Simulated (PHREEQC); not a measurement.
PHREEQC input (ion-association model, wateq4f.dat):

```
SOLUTION 1
  temp 28
  units mol/kgw
  pH 7 charge
  F 0.1774
  Na 0.014
  Si 0.027
  Cl 0.17
END
```

Output (species under 1e-08 mol/kgw left out):

```
Initial solution 1.

-----------------------------Solution composition------------------------------

	Elements           Molality       Moles

	Cl                1.700e-01   1.700e-01
	F                 1.774e-01   1.774e-01
	Na                1.400e-02   1.400e-02
	Si                2.700e-02   2.700e-02

----------------------------Description of solution----------------------------

                                       pH  =   0.782      Charge balance
                                       pe  =   4.000
                        Activity of water  =   0.993
                 Ionic strength (mol/kgw)  =   2.506e-01
                       Mass of water (kg)  =   1.000e+00
                 Total alkalinity (eq/kg)  =  -3.334e-01
                       Temperature (°C)  =  28.00
                  Electrical balance (eq)  =  -3.297e-10
 Percent error, 100*(Cat-|An|)/(Cat+|An|)  =  -0.00
                               Iterations  =  22
                                  Total H  = 1.112390e+02
                                  Total O  = 5.550682e+01

----------------------------Distribution of species----------------------------

                                               Log       Log       Log    mole V
   Species          Molality    Activity  Molality  Activity     Gamma  cm³/mol

   H+              2.098e-01   1.653e-01    -0.678    -0.782    -0.103      0.00
   H2O             5.551e+01   9.926e-01     1.744    -0.003     0.000     18.08
Cl            1.700e-01
   Cl-             1.700e-01   1.179e-01    -0.770    -0.929    -0.159     (0)
F             1.774e-01
   SiF6-2          2.685e-02   7.343e-03    -1.571    -2.134    -0.563     (0)
   HF              1.508e-02   1.598e-02    -1.822    -1.796     0.025     (0)
   H2F2            5.633e-04   5.967e-04    -3.249    -3.224     0.025     (0)
   F-              8.878e-05   6.102e-05    -4.052    -4.214    -0.163     (0)
   HF2-            5.565e-06   3.825e-06    -5.255    -5.417    -0.163     (0)
   NaF             3.393e-07   3.595e-07    -6.469    -6.444     0.025     (0)
Na            1.400e-02
   Na+             1.400e-02   1.024e-02    -1.854    -1.990    -0.136     (0)
   NaF             3.393e-07   3.595e-07    -6.469    -6.444     0.025     (0)
Si            2.700e-02
   SiF6-2          2.685e-02   7.343e-03    -1.571    -2.134    -0.563     (0)
   H4SiO4          1.514e-04   1.604e-04    -3.820    -3.795     0.025     (0)

------------------------------Saturation indices-------------------------------

  Phase               SI** log IAP   log K(301 K,   1 atm)

  Chalcedony       -0.27     -3.79   -3.52  SiO2
  Cristobalite     -0.24     -3.79   -3.55  SiO2
  H2(g)            -9.56    -12.73   -3.16  H2
  H2O(g)           -1.44     -0.00    1.43  H2O
  Halite           -4.51     -2.92    1.59  NaCl
  O2(g)           -63.06    -65.98   -2.91  O2
  Quartz            0.15     -3.79   -3.94  SiO2
  Silicagel        -0.80     -3.79   -2.99  SiO2
  SiO2(a)          -1.10     -3.79   -2.69  SiO2

**For a gas, SI = log10(fugacity). Fugacity = pressure * phi / 1 atm.
  For ideal gases, phi = 1.
```

Precipitation was switched off in this run. Saturation is exceeded, for instance for Quartz (slow to form); the values hold only as long as no solid forms. SiF6-2 is the database's only silicon fluoride. Rows of some solids may be left out of the saturation table. The pe isn't typed and stays at its default of 4, so the indices of metals, sulfur and redox gases mean little.
